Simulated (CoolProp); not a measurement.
The fluid at 298.15 K and 1.23 MPa is compressed adiabatically to 8.74 MPa with isentropic efficiency 0.7. The same conditions are run with several fluids, on thermodynamics alone (safety and materials aside).

Values from CoolProp's reference Helmholtz-energy equation of state of each fluid (R1123: Akasaka 2020; sulfur hexafluoride: Guder 2009; methane: Setzmann 1991).

Problem. Rank R1123, sulfur hexafluoride, methane by work (kJ/kg), highest first.

Solution. methane (535), R1123 (73.0), sulfur hexafluoride (37.1)

```json
[
 {"fluid": "R1123", "final temperature (K)": "419.2", "final density (kg/m³)": "291"},
 {"fluid": "sulfur hexafluoride", "final temperature (K)": "391.7", "final density (kg/m³)": "625"},
 {"fluid": "methane", "final temperature (K)": "512.9", "final density (kg/m³)": "32.6"}
]
```
